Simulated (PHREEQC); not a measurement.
30 mol of Halite (NaCl) is brought to equilibrium with 1 kg of water, at 25 °C and several pressures. No CO2 enters from the air. Only these solids could form: Halite.

Model: Pitzer model, pitzer.dat, run in PHREEQC.

```csv
P (atm),dissolved Na (mol/kgw),dissolved Cl (mol/kgw)
1,6.13,6.13
50,6.14,6.14
100,6.16,6.16
200,6.19,6.19
300,6.21,6.21
400,6.23,6.23
500,6.25,6.25
600,6.27,6.27
800,6.29,6.29
1000,6.31,6.31
```

Species that the database lacks are ignored.
